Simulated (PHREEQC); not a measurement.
PHREEQC input (ion-association model, phreeqc.dat):

```
SOLUTION 1
  temp 25
  units mol/kgw
  pH 7 charge
  F 0.014
  Na 0.007
END
```

Output (species under 1e-12 mol/kgw left out):

```
Initial solution 1.

-----------------------------Solution composition------------------------------

	Elements           Molality       Moles

	F                 1.400e-02   1.400e-02
	Na                7.000e-03   7.000e-03

----------------------------Description of solution----------------------------

                                       pH  =   3.217      Charge balance
                                       pe  =   4.000
    Specific Conductance (µS/cm,  25°C)  = 927
                        Density (g/cm³)  =   0.99741
                               Volume (L)  =   1.00303
                        Activity of water  =   1.000
                 Ionic strength (mol/kgw)  =   7.633e-03
                       Mass of water (kg)  =   1.000e+00
                 Total alkalinity (eq/kg)  =  -7.000e-03
                       Temperature (°C)  =  25.00
                  Electrical balance (eq)  =  -2.075e-15
 Percent error, 100*(Cat-|An|)/(Cat+|An|)  =  -0.00
                               Iterations  =   7
                                  Total H  = 1.110194e+02
                                  Total O  = 5.550622e+01

----------------------------Distribution of species----------------------------

                                               Log       Log       Log    mole V
   Species          Molality    Activity  Molality  Activity     Gamma  cm³/mol

   H+              6.578e-04   6.063e-04    -3.182    -3.217    -0.035      0.00
   OH-             1.832e-11   1.669e-11   -10.737   -10.778    -0.040     -4.05
   H2O             5.551e+01   9.996e-01     1.744    -0.000     0.000     18.07
F             1.400e-02
   F-              7.457e-03   6.793e-03    -2.127    -2.168    -0.040     -1.26
   HF              6.166e-03   6.177e-03    -2.210    -2.209     0.001     12.50
   HF2-            1.764e-04   1.610e-04    -3.753    -3.793    -0.040     22.11
   NaF             2.486e-05   2.491e-05    -4.604    -4.604     0.001      7.26
Na            7.000e-03
   Na+             6.975e-03   6.372e-03    -2.156    -2.196    -0.039     -1.40
   NaF             2.486e-05   2.491e-05    -4.604    -4.604     0.001      7.26

------------------------------Saturation indices-------------------------------

  Phase               SI** log IAP   log K(298 K,   1 atm)

  H2(g)           -14.48    -17.58   -3.10  H2
  H2O(g)           -1.50     -0.00    1.50  H2O
  O2(g)           -54.32    -57.21   -2.89  O2

**For a gas, SI = log10(fugacity). Fugacity = pressure * phi / 1 atm.
  For ideal gases, phi = 1.
```

No solid was allowed to form. Rows of some solids may be left out of the saturation table. The pe isn't typed and stays at its default of 4, so the indices of metals, sulfur and redox gases mean little.
